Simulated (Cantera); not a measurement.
Input: 1 mol CO, 0.45 mol NH3, equilibrated at 627 °C and 3.08 Torr.

Equilibrium computed with Cantera from the NASA thermochemical tables; the gas is ideal and each condensed phase is pure. Candidate condensed phases: C, C6H6, C7H8, C8H18, H2O; 136 gas species. Kinetics and transport are ignored.

Base state: CO 0.517, H2 0.356, N2 0.119, CO2 0.00611, H2O 0.00183, CH4 0.000162 (mole fractions); condensed: C(graphite).

Problem. What changes in the equilibrium state with this change: pressure from 3.08 Torr to 10.0 Torr?

Solution. 
| species | before | after |
|---|---|---|
| CO | 0.517 | 0.497 |
| H2 | 0.356 | 0.357 |
| N2 | 0.119 | 0.121 |
| CO2 | 0.00611 | 0.0184 |
| H2O | 0.00183 | 0.00574 |
| CH4 | 0.000162 | 0.000531 |
| C(graphite), mol | 0.0147 | 0.0437 |

Problem. What changes in the equilibrium state with this change: temperature from 627 °C to 2102 °C?

Solution. 
```tsv
species	before	after
CO	0.517	0.496
H2	0.356	0.277
H	1.09e-9	0.116
N2	0.119	0.112
CH4	0.000162	<1e-9
CO2	0.00611	3.58e-6
H2O	0.00183	1.16e-5
HCN	1.80e-7	1.46e-5
C(graphite), mol	0.0147	0
```

Problem. What changes in the equilibrium state with this change: pressure from 3.08 Torr to 3600 Torr?

Solution. 
```
species             before     after
----------------  --------  --------
CO2                0.00611     0.243
H2O                0.00183     0.222
H2                   0.356     0.200
CO                   0.517    0.0952
CH4               0.000162    0.0599
N2                   0.119     0.180
NH3                3.64e-7  0.000221
C(graphite), mol    0.0147     0.504
```
